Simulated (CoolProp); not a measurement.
Vapour-liquid equilibrium of R134a (1) + CF3OCH3 (HFE-143m) (2) at 282.6 K; x and y are mole fractions of (1).

Model: multi-fluid Helmholtz-energy mixture model, Tillner-Roth 1994 and Akasaka 2012; pair parameters Bell 2016, in CoolProp.

| x | bubble pressure (bar) | y at the bubble point | dew pressure at overall composition x (bar) | liquid density (mol/L) |
|---|---|---|---|---|
| 0.05 | 3.585 | 0.059 | 3.579 | 11.45 |
| 0.2 | 3.694 | 0.226 | 3.677 | 11.58 |
| 0.35 | 3.788 | 0.382 | 3.770 | 11.72 |
| 0.5 | 3.870 | 0.529 | 3.854 | 11.86 |
| 0.65 | 3.941 | 0.673 | 3.930 | 12.01 |
| 0.8 | 4.002 | 0.813 | 3.996 | 12.16 |
| 0.95 | 4.055 | 0.953 | 4.053 | 12.32 |

No azeotrope shows between x = 0.05 and 0.95.

The pair parameters rest on a limited set of measurements; away from them the model extrapolates.
